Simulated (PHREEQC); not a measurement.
PHREEQC input (Pitzer model, pitzer.dat):

```
SOLUTION 1
  temp 25
  units mol/kgw
  pH 7 charge
  S(6) 0.72
  Na 1.44
  B 0.27
  Br 0.03
  K 0.03
END
```

Output (species under 1e-10 mol/kgw left out):

```
Initial solution 1.

-----------------------------Solution composition------------------------------

	Elements           Molality       Moles

	B                 2.700e-01   2.700e-01
	Br                3.000e-02   3.000e-02
	K                 3.000e-02   3.000e-02
	Na                1.440e+00   1.440e+00
	S(6)              7.200e-01   7.200e-01

----------------------------Description of solution----------------------------

                                       pH  =   4.823      Charge balance
                                       pe  =   4.000
    Specific Conductance (µS/cm,  25°C)  = 70099
                        Density (g/cm³)  =   1.08931
                               Volume (L)  =   1.03049
                        Activity of water  =   0.970
                 Ionic strength (mol/kgw)  =   2.190e+00
                       Mass of water (kg)  =   1.000e+00
                 Total alkalinity (eq/kg)  =   7.321e-12
                       Temperature (°C)  =  25.00
                  Electrical balance (eq)  =  -2.377e-09
 Percent error, 100*(Cat-|An|)/(Cat+|An|)  =  -0.00
                               Iterations  =  13
                         Gamma iterations  =   4
                      Osmotic coefficient  =   0.68562
                         Density of water  =   0.99704
                                  Total H  = 1.118220e+02
                                  Total O  = 5.919602e+01

----------------------------Distribution of species----------------------------

                                                    MacInnes  MacInnes
                                MacInnes       Log       Log       Log    mole V
   Species          Molality    Activity  Molality  Activity     Gamma  cm³/mol

   H+              3.308e-05   1.505e-05    -4.480    -4.823    -0.342      0.00
   OH-             1.254e-09   6.522e-10    -8.902    -9.186    -0.284     -0.35
   H2O             5.551e+01   9.697e-01     1.744    -0.013     0.000     18.07
B             2.700e-01
   B(OH)3          2.696e-01   2.177e-01    -0.569    -0.662    -0.093     39.23
   B3O3(OH)4-      1.102e-04   2.160e-05    -3.958    -4.665    -0.708     (0)
   B(OH)4-         2.400e-05   8.090e-06    -4.620    -5.092    -0.472     (0)
   B4O5(OH)4-2     4.310e-08   7.983e-10    -7.366    -9.098    -1.732     (0)
Br            3.000e-02
   Br-             3.000e-02   1.668e-02    -1.523    -1.778    -0.255     25.75
K             3.000e-02
   K+              3.000e-02   1.279e-02    -1.523    -1.893    -0.370     10.42
Na            1.440e+00
   Na+             1.440e+00   6.934e-01     0.158    -0.159    -0.317      0.21
S(6)          7.200e-01
   SO4-2           7.199e-01   3.536e-02    -0.143    -1.452    -1.309     21.61
   HSO4-           1.013e-04   5.069e-05    -3.995    -4.295    -0.301     41.45

------------------------------Saturation indices-------------------------------

  Phase               SI** log IAP   log K(298 K,   1 atm)

  Arcanite         -3.36     -5.24   -1.88  K2SO4
  Borax            -5.85      6.61   12.46  Na2(B4O5(OH)4):8H2O
  Boric_acid,s     -0.63     -0.66   -0.03  B(OH)3
  Glaserite        -4.94     -8.74   -3.80  NaK3(SO4)2
  H2O(g)           -1.52     -0.01    1.50  H2O
  K2B4O7:4H2O     -10.68      3.22   13.91  K2B4O7:4H2O
  KB5O8:4H2O       -5.01     -0.34    4.67  KB5O8:4H2O
  Mirabilite       -0.66     -1.90   -1.24  Na2SO4:10H2O
  Misenite        -43.43    -54.24  -10.81  K8H6(SO4)7
  NaB5O8:5H2O      -4.52      1.38    5.89  NaB5O8:5H2O
  NaBO2:4H2O       -5.61      3.96    9.57  NaBO2:4H2O
  Thenardite       -1.47     -1.77   -0.30  Na2SO4

**For a gas, SI = log10(fugacity). Fugacity = pressure * phi / 1 atm.
  For ideal gases, phi = 1.
```

This is a speciation only: nothing precipitates in the calculation. Species that the database lacks are ignored. In brines, pH and single-ion activities rest on the MacInnes convention. Rows of some solids may be left out of the saturation table. The pe isn't typed and stays at its default of 4, so the indices of metals, sulfur and redox gases mean little.
